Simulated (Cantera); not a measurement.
Cantera run, input and output.

```python
import numpy as np
import cantera as ct

gas = ct.Solution("gri30.yaml")
gas.TPX = 375, 230000, {'CH4': 0.79, 'O2': 2, 'N2': 7.52}
flame = ct.FreeFlame(gas, width=0.022)
flame.set_refine_criteria(ratio=3, slope=0.08, curve=0.16)
flame.transport_model = "mixture-averaged"
flame.solve(loglevel=0, auto=True)
z, T = flame.grid, flame.T
thick = (T[-1] - T[0]) / np.gradient(T, z).max()
show = ['CH4', 'O2', 'CH2CO', 'CO', 'CH3', 'H2O2']
print(f"laminar burning velocity  {flame.velocity[0] * 100:.3f} cm/s")
print(f"burnt temperature         {T[-1]:.1f} K")
print(f"thermal thickness         {thick * 1e3:.4f} mm")
print(f"grid points               {len(z)}")
z0 = z[flame.heat_release_rate.argmax()]
print(f"{'z/mm':>9s}{'T/K':>9s}{'u/(m/s)':>9s}" + "".join(f"{s:>11s}" for s in show))
rows = []
for k in (-3, -2, -1.5, -1, -0.5, -0.25, 0, 0.25, 0.5, 1, 2, 4, 8):
    zz = z0 + k * thick
    rows.append([k * thick, np.interp(zz, z, T), np.interp(zz, z, flame.velocity),
                 *(np.interp(zz, z, flame.X[gas.species_index(s)]) for s in show)])
    print(f"{rows[-1][0] * 1e3:9.3f}{rows[-1][1]:9.1f}{rows[-1][2]:9.3f}" + "".join(f"{x:11.3e}" for x in rows[-1][3:]))
```

It prints:

```
laminar burning velocity  28.416 cm/s
burnt temperature         2039.2 K
thermal thickness         0.2771 mm
grid points               144
     z/mm      T/K  u/(m/s)        CH4         O2      CH2CO         CO        CH3       H2O2
   -0.831    375.3    0.285  7.657e-02  1.939e-01  6.951e-10  3.798e-06  9.880e-10  3.396e-08
   -0.554    378.9    0.287  7.628e-02  1.936e-01  1.785e-08  5.246e-05  1.194e-08  4.681e-07
   -0.416    392.9    0.298  7.537e-02  1.925e-01  1.433e-07  2.620e-04  5.579e-08  2.287e-06
   -0.277    483.4    0.368  7.013e-02  1.859e-01  2.037e-06  1.818e-03  6.541e-07  1.387e-05
   -0.139    901.6    0.693  4.689e-02  1.507e-01  2.508e-05  1.075e-02  6.504e-05  4.587e-05
   -0.069   1285.0    0.992  2.491e-02  1.139e-01  6.675e-05  2.032e-02  5.354e-04  2.982e-05
    0.000   1652.8    1.278  4.794e-03  7.328e-02  6.787e-05  2.736e-02  7.102e-04  1.765e-06
    0.069   1805.1    1.389  1.712e-04  5.363e-02  5.643e-06  2.007e-02  4.195e-05  7.140e-07
    0.139   1868.3    1.431  3.693e-06  4.800e-02  1.567e-07  1.255e-02  1.051e-06  5.693e-07
    0.277   1938.3    1.479  2.265e-09  4.430e-02  1.410e-10  6.387e-03  8.027e-10  3.917e-07
    0.554   1994.3    1.517  6.252e-14  4.221e-02  7.308e-15  3.021e-03  3.075e-14  2.395e-07
    1.108   2025.7    1.538  8.791e-17  4.129e-02  2.979e-18  1.253e-03  2.554e-16  1.424e-07
    2.217   2037.2    1.546  1.280e-17  4.104e-02  3.121e-19  5.794e-04  2.739e-17  1.052e-07
```

Cantera simulation using GRI-Mech 3.0 (53 species, 325 reactions); the numbers are that mechanism's predictions, not measurements. Burning velocities carry a grid error of a few per cent, more on coarse grids.
